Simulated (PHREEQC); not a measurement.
Part of a PHREEQC output (ion-association model, phreeqc.dat) (species under 1e-09 mol/kgw left out):

```
Initial solution 1.

-----------------------------Solution composition------------------------------

	Elements           Molality       Moles

	F                 1.460e-01   1.460e-01
	N(-3)             2.600e-02   2.600e-02
	Si                1.600e-02   1.600e-02

----------------------------Description of solution----------------------------

                                       pH  =   2.028      Charge balance
                                       pe  =   4.000
    Specific Conductance (µS/cm,  20°C)  = 4644
                        Density (g/cm³)  =   1.00024
                               Volume (L)  =   1.00351
                        Activity of water  =   0.998
                 Ionic strength (mol/kgw)  =   5.301e-02
                       Mass of water (kg)  =   1.000e+00
                 Total alkalinity (eq/kg)  =  -1.200e-01
                       Temperature (°C)  =  20.00
                  Electrical balance (eq)  =  -1.640e-13
 Percent error, 100*(Cat-|An|)/(Cat+|An|)  =  -0.00
                               Iterations  =   9
                                  Total H  = 1.111724e+02
                                  Total O  = 5.550622e+01

----------------------------Distribution of species----------------------------

                                               Log       Log       Log    mole V
   Species          Molality    Activity  Molality  Activity     Gamma  cm³/mol

   H+              1.101e-02   9.383e-03    -1.958    -2.028    -0.069      0.00
   H2O             5.551e+01   9.983e-01     1.744    -0.001     0.000     18.05
F             1.460e-01
   HF              4.429e-02   4.484e-02    -1.354    -1.348     0.005     12.26
   SiF6-2          1.600e-02   7.344e-03    -1.796    -2.134    -0.338     42.94
   F-              4.306e-03   3.483e-03    -2.366    -2.458    -0.092     -1.21
   HF2-            7.014e-04   5.746e-04    -3.154    -3.241    -0.087     21.99
N(-3)         2.600e-02
   NH4+            2.600e-02   2.075e-02    -1.585    -1.683    -0.098     17.94
Si            1.600e-02
   SiF6-2          1.600e-02   7.344e-03    -1.796    -2.134    -0.338     42.94

------------------------------Saturation indices-------------------------------

  Phase               SI** log IAP   log K(293 K,   1 atm)

  Chalcedony       -6.05     -9.66   -3.61  SiO2
  H2(g)           -12.10    -15.18   -3.09  H2
  H2O(g)           -1.63     -0.00    1.63  H2O
  NH3(g)          -10.96     -9.06    1.90  NH3
  O2(g)           -60.80    -63.66   -2.85  O2
  Quartz           -5.60     -9.66   -4.06  SiO2
  SiO2(a)          -6.91     -9.66   -2.75  SiO2

**For a gas, SI = log10(fugacity). Fugacity = pressure * phi / 1 atm.
  For ideal gases, phi = 1.
```

What share of the F does its main species hold, and what mean charge does dissolved F carry?

SiF6-2 holds 66 % of the F; over all its species the charge per F is -0.25.

No solid was allowed to form. Complexes and solids missing from the database can't appear. SiF6-2 is the database's only silicon fluoride. Rows of some solids may be left out of the saturation table. The pe isn't typed and stays at its default of 4, so the indices of metals, sulfur and redox gases mean little. The printed conductance leaves out ions that have no diffusion coefficient in the database.
